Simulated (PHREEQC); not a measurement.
PHREEQC input (ion-association model, phreeqc.dat):

```
SOLUTION 1
  temp 90
  units mol/kgw
  pH 7 charge
  Cl 0.2
  Cu(2) 0.1
  S(6) 0.0022
  C(4) 1 CO2(g) -3.4
END
```

Output (species under 1e-10 mol/kgw left out):

```
Initial solution 1.

-----------------------------Solution composition------------------------------

	Elements           Molality       Moles

	C(4)              4.366e-06   4.366e-06  Equilibrium with CO2(g)
	Cl                2.000e-01   2.000e-01
	Cu(2)             1.000e-01   1.000e-01
	S(6)              2.200e-03   2.200e-03

----------------------------Description of solution----------------------------

                                       pH  =   2.520      Charge balance
                                       pe  =   4.000
    Specific Conductance (µS/cm,  90°C)  = 33238
                        Density (g/cm³)  =   0.97736
                               Volume (L)  =   1.03714
                        Activity of water  =   0.996
                 Ionic strength (mol/kgw)  =   1.783e-01
                       Mass of water (kg)  =   1.000e+00
                 Total alkalinity (eq/kg)  =  -4.400e-03
                       Total CO2 (mol/kg)  =   4.366e-06
                       Temperature (°C)  =  90.00
                  Electrical balance (eq)  =   1.584e-14
 Percent error, 100*(Cat-|An|)/(Cat+|An|)  =   0.00
                               Iterations  =  12
                                  Total H  = 1.110168e+02
                                  Total O  = 5.551503e+01

----------------------------Distribution of species----------------------------

                                               Log       Log       Log    mole V
   Species          Molality    Activity  Molality  Activity     Gamma  cm³/mol

   H+              3.873e-03   3.022e-03    -2.412    -2.520    -0.108      0.00
   OH-             1.895e-10   1.298e-10    -9.722    -9.887    -0.164     -4.31
   H2O             5.551e+01   9.959e-01     1.744    -0.002     0.000     18.66
C(4)          4.366e-06
   CO2             4.360e-06   4.543e-06    -5.361    -5.343     0.018     38.10
   CuHCO3+         4.994e-09   3.597e-09    -8.302    -8.444    -0.142     (0)
   HCO3-           8.637e-10   6.269e-10    -9.064    -9.203    -0.139     26.14
Cl            2.000e-01
   Cl-             1.362e-01   9.436e-02    -0.866    -1.025    -0.159     17.49
   CuCl+           5.693e-02   3.966e-02    -1.245    -1.402    -0.157     -7.17
   CuCl2           3.435e-03   3.579e-03    -2.464    -2.446     0.018     70.03
   CuCl3-          4.427e-06   3.084e-06    -5.354    -5.511    -0.157     (0)
   CuCl4-2         1.887e-08   5.018e-09    -7.724    -8.299    -0.575     (0)
Cu(2)         1.000e-01
   CuCl+           5.693e-02   3.966e-02    -1.245    -1.402    -0.157     -7.17
   Cu+2            3.887e-02   1.145e-02    -1.410    -1.941    -0.531    -27.41
   CuCl2           3.435e-03   3.579e-03    -2.464    -2.446     0.018     70.03
   CuSO4           7.673e-04   7.995e-04    -3.115    -3.097     0.018     17.28
   CuCl3-          4.427e-06   3.084e-06    -5.354    -5.511    -0.157     (0)
   Cu2(OH)2+2      4.627e-07   1.246e-07    -6.335    -6.904    -0.570     (0)
   CuOH+           5.416e-08   3.773e-08    -7.266    -7.423    -0.157     (0)
   CuCl4-2         1.887e-08   5.018e-09    -7.724    -8.299    -0.575     (0)
   CuHCO3+         4.994e-09   3.597e-09    -8.302    -8.444    -0.142     (0)
S(6)          2.200e-03
   SO4-2           9.043e-04   2.366e-04    -3.044    -3.626    -0.582     16.81
   CuSO4           7.673e-04   7.995e-04    -3.115    -3.097     0.018     17.28
   HSO4-           5.283e-04   3.806e-04    -3.277    -3.420    -0.142     41.72

------------------------------Saturation indices-------------------------------

  Phase               SI** log IAP   log K(363 K,   1 atm)

  CO2(g)           -3.40     -5.34   -1.94  CO2	 Pressure   0.0 atm, phi 1.000
  H2(g)           -13.30    -16.42   -3.12  H2
  H2O(g)           -0.17     -0.00    0.16  H2O
  O2(g)           -39.21    -42.32   -3.11  O2

**For a gas, SI = log10(fugacity). Fugacity = pressure * phi / 1 atm.
  For ideal gases, phi = 1.
```

No solid was allowed to form. At this temperature some constants are extrapolated from 25 °C, and those without enthalpy data are left unchanged. Rows of some solids may be left out of the saturation table. The pe isn't typed and stays at its default of 4, so the indices of metals, sulfur and redox gases mean little. The printed conductance leaves out ions that have no diffusion coefficient in the database. Solids whose constants lack an enthalpy keep their 25 °C log K in the table.
